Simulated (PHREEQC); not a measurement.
Consider water at 20 °C with 0.025 mol FeCl3 and 0.03 mol NH4HSO4 per kg of water. Closed to the air; pH follows from the charge balance.

Model: ion-association model, phreeqc.dat, run in PHREEQC.

Give the saturation index SI = log(IAP/K) of Fe(OH)3(a) (Fe(OH)3), Hematite (Fe2O3), Goethite (FeOOH), before anything precipitates. Which could form?

Fe(OH)3(a) -3.00; Hematite +7.41; Goethite +2.71. Supersaturated: Hematite, Goethite. (pH 1.70.)
